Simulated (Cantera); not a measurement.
A perfectly stirred reactor is fed with 2.68 % C₂H₄, 1.53 % O₂, 95.8 % N₂, equivalence ratio 5.2, at 1.00 bar; it is held at 1200 K, and followed from long to short residence time.

Model: GRI-Mech 3.0 (53 species, 325 reactions), integrated in Cantera. GRI-Mech 3.0 was tuned for natural gas; its chemistry of ethylene as a main component is partial and can be far from experiment. GRI-Mech 3.0 stops at C3 and has no aromatics, soot or wall deposition, so with more carbon than oxygen in the feed, carbon stays in small species such as C2H2 where larger ones or solid carbon would form.

Task: Predict: x(C₂H₄) at τ = 3.50 s; x(O₂) at τ = 3.50 s; x(H₂O₂) at τ = 3.50 s; x(CH₃) at τ = 3.50 s; x(H₂) at τ = 3.50 s; x(C₂H₄) at τ = 24.0 ms; x(O₂) at τ = 24.0 ms; x(H₂O₂) at τ = 24.0 ms; x(CH₃) at τ = 24.0 ms; x(H₂) at τ = 24.0 ms.

Result: 
```
Item                       Value
----------------------  --------
x(C₂H₄) at τ = 3.50 s    0.00368
x(O₂) at τ = 3.50 s     0.000255
x(H₂O₂) at τ = 3.50 s    2.77e-9
x(CH₃) at τ = 3.50 s     5.05e-6
x(H₂) at τ = 3.50 s       0.0216
x(C₂H₄) at τ = 24.0 ms    0.0116
x(O₂) at τ = 24.0 ms     0.00231
x(H₂O₂) at τ = 24.0 ms   2.17e-7
x(CH₃) at τ = 24.0 ms    4.52e-5
x(H₂) at τ = 24.0 ms      0.0130
```
